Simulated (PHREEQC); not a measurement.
Part of a PHREEQC output (ion-association model, phreeqc.dat) (species under 1e-09 mol/kgw left out):

```
Initial solution 1.

-----------------------------Solution composition------------------------------

	Elements           Molality       Moles

	Br                1.639e-04   1.639e-04
	Ca                1.125e-02   1.125e-02
	Cl                3.667e-03   3.667e-03
	K                 1.084e-03   1.084e-03
	Mg                9.707e-04   9.707e-04
	Mn(2)             1.527e-05   1.527e-05
	Na                1.274e-02   1.274e-02
	S(6)              2.498e-02   2.498e-02

----------------------------Description of solution----------------------------

                                       pH  =   2.070
                                       pe  =   8.800
    Specific Conductance (µS/cm,  25°C)  = 6532
                        Density (g/cm³)  =   0.99998
                               Volume (L)  =   1.00339
                        Activity of water  =   0.999
                 Ionic strength (mol/kgw)  =   6.135e-02
                       Mass of water (kg)  =   1.000e+00
                 Total alkalinity (eq/kg)  =  -1.658e-02
                       Temperature (°C)  =  25.00
                  Electrical balance (eq)  =   1.090e-03
 Percent error, 100*(Cat-|An|)/(Cat+|An|)  =   1.39
                               Iterations  =   5
                                  Total H  = 1.110290e+02
                                  Total O  = 5.560615e+01

----------------------------Distribution of species----------------------------

                                               Log       Log       Log    mole V
   Species          Molality    Activity  Molality  Activity     Gamma  cm³/mol

   H+              1.007e-02   8.511e-03    -1.997    -2.070    -0.073      0.00
   H2O             5.551e+01   9.990e-01     1.744    -0.000     0.000     18.07
Br            1.639e-04
   Br-             1.639e-04   1.298e-04    -3.785    -3.887    -0.102     24.76
Ca            1.125e-02
   Ca+2            7.430e-03   3.326e-03    -2.129    -2.478    -0.349    -17.57
   CaSO4           3.572e-03   3.623e-03    -2.447    -2.441     0.006      7.50
   CaHSO4+         2.505e-04   2.027e-04    -3.601    -3.693    -0.092     (0)
Cl            3.667e-03
   Cl-             3.667e-03   2.936e-03    -2.436    -2.532    -0.096     18.28
   MnCl+           6.861e-08   5.579e-08    -7.164    -7.253    -0.090     -2.95
K             1.084e-03
   K+              1.041e-03   8.315e-04    -2.983    -3.080    -0.097      9.19
   KSO4-           4.381e-05   3.579e-05    -4.358    -4.446    -0.088     34.31
Mg            9.707e-04
   Mg+2            5.876e-04   2.706e-04    -3.231    -3.568    -0.337    -21.27
   MgSO4           3.831e-04   3.886e-04    -3.417    -3.411     0.006      5.84
Mn(2)         1.527e-05
   Mn+2            1.019e-05   4.664e-06    -4.992    -5.331    -0.340    -18.57
   MnSO4           5.010e-06   5.081e-06    -5.300    -5.294     0.006     22.54
   MnCl+           6.861e-08   5.579e-08    -7.164    -7.253    -0.090     -2.95
Na            1.274e-02
   Na+             1.237e-02   1.006e-02    -1.908    -1.998    -0.090     -1.18
   NaSO4-          3.779e-04   3.088e-04    -3.423    -3.510    -0.088     15.67
S(6)          2.498e-02
   SO4-2           1.409e-02   6.126e-03    -1.851    -2.213    -0.362     15.33
   HSO4-           6.264e-03   5.069e-03    -2.203    -2.295    -0.092     40.48
   CaSO4           3.572e-03   3.623e-03    -2.447    -2.441     0.006      7.50
   MgSO4           3.831e-04   3.886e-04    -3.417    -3.411     0.006      5.84
   NaSO4-          3.779e-04   3.088e-04    -3.423    -3.510    -0.088     15.67
   CaHSO4+         2.505e-04   2.027e-04    -3.601    -3.693    -0.092     (0)
   KSO4-           4.381e-05   3.579e-05    -4.358    -4.446    -0.088     34.31
   MnSO4           5.010e-06   5.081e-06    -5.300    -5.294     0.006     22.54

------------------------------Saturation indices-------------------------------

  Phase               SI** log IAP   log K(298 K,   1 atm)

  Gypsum           -0.11     -4.69   -4.58  CaSO4:2H2O
  H2(g)           -21.79    -24.89   -3.10  H2
  H2O(g)           -1.50     -0.00    1.50  H2O
  Halite           -6.10     -4.53    1.57  NaCl
  Hausmannite     -42.87     18.16   61.03  Mn3O4
  Manganite       -15.66      9.68   25.34  MnOOH
  O2(g)           -39.71    -42.60   -2.89  O2
  Pyrochroite     -16.39     -1.19   15.20  Mn(OH)2
  Pyrolusite      -20.83     20.55   41.38  MnO2:H2O
  Sylvite          -6.51     -5.61    0.90  KCl

**For a gas, SI = log10(fugacity). Fugacity = pressure * phi / 1 atm.
  For ideal gases, phi = 1.
```

**Question.** What share of the Na does its main species hold, and what mean charge does dissolved Na carry?

**Answer.** Na+ holds 97 % of the Na; over all its species the charge per Na is 0.94.

No solid was allowed to form. Rows of some solids may be left out of the saturation table.
